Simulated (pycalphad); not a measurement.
Source of the numbers: pycalphad with the COST 507 light-alloy database (1999); pressure 1 atm. The database dates from 1999; later assessments differ in places, in temperatures and in the compounds included. The system is extrapolated from its subsystems; higher-order compounds may be missing. Amounts are mole fractions of atoms.

Problem. Give the equilibrium state of Mg-8.3Al-13.47Si-1.29Mn (at.%) at 1075 K.

Solution. 
```
T = 1075.00 K, P = 101325 Pa, N = 1 mol of atoms
G = -59694 J/mol, H = 21583 J/mol, S = 75.61 J/(mol K)  (SER reference)
chemical potentials (J/mol): Mg -54820, Al -69539, Si -80196, Mn -72990
phase             fraction      x(Mg)      x(Al)      x(Si)      x(Mn)
LIQUID              0.7573     0.8105     0.1096     0.0705     0.0094
MG2SI               0.2335     0.6667       none     0.3333       none
MN5SI3              0.0092       none       none     0.3750     0.6250
```

Problem. Give the equilibrium state of Mg-8.3Al-13.47Si-1.29Mn (at.%) at 550 K.

Solution. hcp, fraction 0.505, with 5.0 Al, <0.01 Si, <0.01 Mn at.%; MG2SI, fraction 0.398, with no Al, 33.3 Si, no Mn at.%; ALMNSI_BETA, fraction 0.056, with 73.1 Al, 3.8 Si, 23.1 Mn at.%; ALMG_GAMMA, fraction 0.041, with 41.1 Al, no Si, no Mn at.%.

Database names, with the compositions (at.%) that they take in these runs: MG2SI: Mg 67 Si 33; MN5SI3: Mn 62 Si 38; ALMNSI_BETA: Al 73 Mn 23 Si 4; ALMG_GAMMA: Mg 59 Al 41. An entry "none" or "no" means that the model of the phase leaves that element out.
